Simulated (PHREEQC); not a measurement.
Part of a PHREEQC output (ion-association model, phreeqc.dat) (species under 1e-09 mol/kgw left out):

```
Initial solution 1.

-----------------------------Solution composition------------------------------

	Elements           Molality       Moles

	Cl                1.680e-01   1.680e-01
	Cu(2)             8.400e-02   8.400e-02
	Na                3.200e-03   3.200e-03
	S(6)              1.600e-03   1.600e-03

----------------------------Description of solution----------------------------

                                       pH  =   4.354      Charge balance
                                       pe  =   4.000
    Specific Conductance (µS/cm,  20°C)  = 13019
                        Density (g/cm³)  =   1.00866
                               Volume (L)  =   1.00284
                        Activity of water  =   0.996
                 Ionic strength (mol/kgw)  =   2.367e-01
                       Mass of water (kg)  =   1.000e+00
                 Total alkalinity (eq/kg)  =   2.823e-17
                       Temperature (°C)  =  20.00
                  Electrical balance (eq)  =  -3.903e-17
 Percent error, 100*(Cat-|An|)/(Cat+|An|)  =  -0.00
                               Iterations  =  10
                                  Total H  = 1.110125e+02
                                  Total O  = 5.551267e+01

----------------------------Distribution of species----------------------------

                                               Log       Log       Log    mole V
   Species          Molality    Activity  Molality  Activity     Gamma  cm³/mol

   H+              5.582e-05   4.423e-05    -4.253    -4.354    -0.101      0.00
   H2O             5.551e+01   9.958e-01     1.744    -0.002     0.000     18.05
Cl            1.680e-01
   Cl-             1.596e-01   1.125e-01    -0.797    -0.949    -0.152     18.31
   CuCl+           7.848e-03   5.553e-03    -2.105    -2.255    -0.150      2.56
   CuCl2           3.006e-04   3.175e-04    -3.522    -3.498     0.024     24.79
   CuCl3-          1.636e-07   1.158e-07    -6.786    -6.936    -0.150     (0)
Cu(2)         8.400e-02
   Cu+2            7.492e-02   2.353e-02    -1.125    -1.628    -0.503    -25.70
   CuCl+           7.848e-03   5.553e-03    -2.105    -2.255    -0.150      2.56
   CuSO4           8.763e-04   9.253e-04    -3.057    -3.034     0.024     12.42
   CuCl2           3.006e-04   3.175e-04    -3.522    -3.498     0.024     24.79
   Cu2(OH)2+2      2.445e-05   7.410e-06    -4.612    -5.130    -0.518     (0)
   CuOH+           7.486e-06   5.297e-06    -5.126    -5.276    -0.150     (0)
   Cu(OH)2         2.359e-07   2.492e-07    -6.627    -6.604     0.024     (0)
   CuCl3-          1.636e-07   1.158e-07    -6.786    -6.936    -0.150     (0)
Na            3.200e-03
   Na+             3.197e-03   2.372e-03    -2.495    -2.625    -0.130     -1.15
   NaSO4-          3.114e-06   2.296e-06    -5.507    -5.639    -0.132     17.99
S(6)          1.600e-03
   CuSO4           8.763e-04   9.253e-04    -3.057    -3.034     0.024     12.42
   SO4-2           7.196e-04   1.995e-04    -3.143    -3.700    -0.557     15.44
   NaSO4-          3.114e-06   2.296e-06    -5.507    -5.639    -0.132     17.99
   HSO4-           1.039e-06   7.710e-07    -5.983    -6.113    -0.130     40.30

------------------------------Saturation indices-------------------------------

  Phase               SI** log IAP   log K(293 K,   1 atm)

  H2(g)           -16.75    -19.84   -3.09  H2
  H2O(g)           -1.64     -0.00    1.63  H2O
  Halite           -5.14     -3.57    1.57  NaCl
  O2(g)           -51.50    -54.35   -2.85  O2

**For a gas, SI = log10(fugacity). Fugacity = pressure * phi / 1 atm.
  For ideal gases, phi = 1.
```

### Question
What share of the S does its main species hold, and what mean charge does dissolved S carry?

### Answer
CuSO4 holds 55 % of the S; over all its species the charge per S is -0.90.

This is a speciation only: nothing precipitates in the calculation. Rows of some solids may be left out of the saturation table. The pe isn't typed and stays at its default of 4, so the indices of metals, sulfur and redox gases mean little. The printed conductance leaves out ions that have no diffusion coefficient in the database.
